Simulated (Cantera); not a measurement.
A Cantera script and what it prints.

```python
import numpy as np
import cantera as ct

gas_names = """
    C CCL CCL2 CCL3 CCL4 CH CHCL CHCL3 CH2 CH2CL2 CH3 CH3CL CH4 C2 C2CL2 C2CL4 C2CL6 C2H C2HCL
    C2H2,acetylene C2H2,vinylidene C2H3,vinyl C2H4 C2H5 C2H6 C3 C3H3,propargyl C3H4,allene C3H4,propyne
    C3H4,cyclo- C3H5,allyl C3H6,propylene C3H6,cyclo- C3H7,n-propyl C3H7,i-propyl C3H8 C4 C4H2
    C4H4,1,3-cyclo- C4H6,butadiene C4H6,2-butyne C4H6,cyclo- C4H8,1-butene C4H8,cis2-buten
    C4H8,tr2-butene C4H8,isobutene C4H8,cyclo- C4H9,n-butyl C4H9,i-butyl C4H9,s-butyl C4H9,t-butyl
    C4H10,isobutane C4H10,n-butane C5 C5H6,1,3cyclo- C5H8,cyclo- C5H10,1-pentene C5H10,cyclo-
    C5H11,pentyl C5H11,t-pentyl C5H12,n-pentane C5H12,i-pentane CH3C(CH3)2CH3 C6H2 C6H5,phenyl C6H6
    C6H10,cyclo- C6H12,1-hexene C6H12,cyclo- C6H13,n-hexyl C7H7,benzyl C7H8 C7H14,1-heptene
    C7H15,n-heptyl C7H16,n-heptane C8H8,styrene C8H10,ethylbenz C8H16,1-octene C8H17,n-octyl
    C8H18,isooctane C8H18,n-octane C9H19,n-nonyl C10H8,naphthale C10H21,n-decyl C12H9,o-bipheny
    C12H10,bipheny CL CL2 H HCL H2 Si SiC SiC2 SiC4H12 SiCL SiCL2 SiCL3 SiCL4 SiH SiHCL3 SiH2 SiH2CL2
    SiH3 SiH3CL SiH4 Si2 Si2C Si3
""".split()
cond_names = """
    C(gr) C6H6(L) C7H8(L) C8H18(L),n-octa Si(cr) Si(L) SiC(b)
""".split()


def load(file, names, dense=False):
    # The tables refer to 1 bar. Condensed volumes are neglected.
    table = {s.name: s for s in ct.Species.list_from_file(file)}
    out = []
    for n in names:
        d = dict(table[n].input_data)
        d["thermo"] = dict(d["thermo"], **{"reference-pressure": 1e5})
        if dense:
            d["equation-of-state"] = {"model": "constant-volume", "density": "1e6 g/cm^3"}
        out.append(ct.Species.from_dict(d))
    return out


gas = ct.Solution(thermo="ideal-gas", species=load("nasa_gas.yaml", gas_names))
cond = {s.name: ct.Solution(thermo="fixed-stoichiometry", species=[s], name=s.name)
        for s in load("nasa_condensed.yaml", cond_names, dense=True)}
atoms = {
    'CH3SiCl3': {'C': 1, 'H': 3, 'Si': 1, 'CL': 3},
    'C2H2': {'C': 2, 'H': 2},
    'H2': {'H': 2},
    'CH4': {'C': 1, 'H': 4},
}
top_T = {'C(gr)': 4500, 'SiC(b)': 3050}  # K; cautious upper limits of use, not melting points


def equilibrate(T, P, feed):
    n = {}
    for name, mol in feed.items():
        for a, k in atoms[name].items():
            n[a] = n.get(a, 0.0) + k * mol
    gas.TPX = T, P, n
    mass = sum(n.values()) * gas.mean_molecular_weight
    gas.equilibrate("TP")
    valid = [c for c in cond.values() if c.min_temp <= T <= top_T.get(c.name, c.max_temp)]
    mix = ct.Mixture([(gas, mass / gas.mean_molecular_weight)] + [(c, 0.0) for c in valid])
    mix.T, mix.P = T, P
    mix.equilibrate("TP", solver="vcs", rtol=1e-11, max_steps=5000)
    return mix


results = []
T = 2023  # K
P = 860  # Pa
for m in [0.025, 0.037, 0.054, 0.079, 0.12, 0.17, 0.25, 0.36, 0.53, 0.77, 1.1]:
    feed = {'CH3SiCl3': 1, 'C2H2': m, 'H2': 490, 'CH4': 0.057}  # mol
    mix = equilibrate(T, P, feed)
    results.append((T, P, feed, dict(zip(mix.species_names, mix.species_moles))))
    x = sorted(zip(gas.X, gas.species_names), reverse=True)
    print(f"T = {T:g} K  P = {P:g} Pa  n(C2H2) = {m:g} mol  gas = {mix.phase_moles(0):.4g} mol")
    print("   x: " + "  ".join(f"{s} {v:.3e}" for v, s in x if v > 0.0001))
    print("   condensed (mol): " + ("  ".join(f"{mix.phase(i).name} {mix.phase_moles(i):.4g}"
          for i in range(1, mix.n_phases) if mix.phase_moles(i) > 1e-12) or "none"))
```

Output:

```
T = 2023 K  P = 860 Pa  n(C2H2) = 0.025 mol  gas = 498.5 mol
   x: H2 9.727e-01  H 2.020e-02  HCL 5.904e-03  Si 5.669e-04  C2H2,acetylene 4.210e-04
   condensed (mol): SiC(b) 0.6641
T = 2023 K  P = 860 Pa  n(C2H2) = 0.037 mol  gas = 498.5 mol
   x: H2 9.727e-01  H 2.020e-02  HCL 5.905e-03  Si 5.555e-04  C2H2,acetylene 4.384e-04
   condensed (mol): SiC(b) 0.6706
T = 2023 K  P = 860 Pa  n(C2H2) = 0.054 mol  gas = 498.5 mol
   x: H2 9.727e-01  H 2.020e-02  HCL 5.905e-03  Si 5.402e-04  C2H2,acetylene 4.635e-04
   condensed (mol): SiC(b) 0.6793
T = 2023 K  P = 860 Pa  n(C2H2) = 0.079 mol  gas = 498.5 mol
   x: H2 9.727e-01  H 2.020e-02  HCL 5.906e-03  Si 5.194e-04  C2H2,acetylene 5.015e-04
   condensed (mol): SiC(b) 0.6912
T = 2023 K  P = 860 Pa  n(C2H2) = 0.12 mol  gas = 498.6 mol
   x: H2 9.727e-01  H 2.020e-02  HCL 5.907e-03  C2H2,acetylene 5.657e-04  Si 4.890e-04
   condensed (mol): SiC(b) 0.7084
T = 2023 K  P = 860 Pa  n(C2H2) = 0.17 mol  gas = 498.6 mol
   x: H2 9.726e-01  H 2.020e-02  HCL 5.908e-03  C2H2,acetylene 6.472e-04  Si 4.572e-04
   condensed (mol): SiC(b) 0.7264
T = 2023 K  P = 860 Pa  n(C2H2) = 0.25 mol  gas = 498.7 mol
   x: H2 9.725e-01  H 2.020e-02  HCL 5.908e-03  C2H2,acetylene 7.827e-04  Si 4.157e-04
   condensed (mol): SiC(b) 0.7498
T = 2023 K  P = 860 Pa  n(C2H2) = 0.36 mol  gas = 498.8 mol
   x: H2 9.725e-01  H 2.019e-02  HCL 5.908e-03  C2H2,acetylene 8.687e-04  Si 3.946e-04
   condensed (mol): C(gr) 0.1214  SiC(b) 0.7615
T = 2023 K  P = 860 Pa  n(C2H2) = 0.53 mol  gas = 498.9 mol
   x: H2 9.725e-01  H 2.020e-02  HCL 5.906e-03  C2H2,acetylene 8.687e-04  Si 3.946e-04
   condensed (mol): C(gr) 0.4612  SiC(b) 0.7615
T = 2023 K  P = 860 Pa  n(C2H2) = 0.77 mol  gas = 499.2 mol
   x: H2 9.725e-01  H 2.020e-02  HCL 5.903e-03  C2H2,acetylene 8.687e-04  Si 3.946e-04
   condensed (mol): C(gr) 0.9408  SiC(b) 0.7613
T = 2023 K  P = 860 Pa  n(C2H2) = 1.1 mol  gas = 499.5 mol
   x: H2 9.725e-01  H 2.020e-02  HCL 5.899e-03  C2H2,acetylene 8.687e-04  Si 3.946e-04
   condensed (mol): C(gr) 1.6  SiC(b) 0.7612
```

Method: chemical equilibrium by Gibbs-energy minimisation in Cantera with the NASA 1993 tables (ideal gas, pure condensed phases). The feed counts by its element totals alone. Gases not in the tables: Si2H6 and higher silanes.
